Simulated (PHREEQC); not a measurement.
Solution (74 °C): 1.6 mol/kgw KCl, 0.07 mol/kgw MgSO4 and 0.00023 mol/kgw H4SiO4. Closed to the air; pH follows from the charge balance.

Model: Pitzer model, pitzer.dat, run in PHREEQC.

### Question
Give the saturation index SI = log(IAP/K) of Sylvite (KCl), Kieserite (MgSO4:H2O), SiO2(a) (SiO2), Hexahydrite (MgSO4:6H2O), Arcanite (K2SO4), Epsomite (MgSO4:7H2O), before anything precipitates. Which could form?

### Answer
Sylvite -1.33; Kieserite -3.23; SiO2(a) -1.25; Hexahydrite -2.99; Arcanite -1.15; Epsomite -3.13. All of them are undersaturated. (pH 6.21.)

In brines, pH and single-ion activities rest on the MacInnes convention. Away from 25 °C the constants follow the database's enthalpies or fits; those with neither stay at their 25 °C values.

A positive SI says that a solid can form, not how fast.
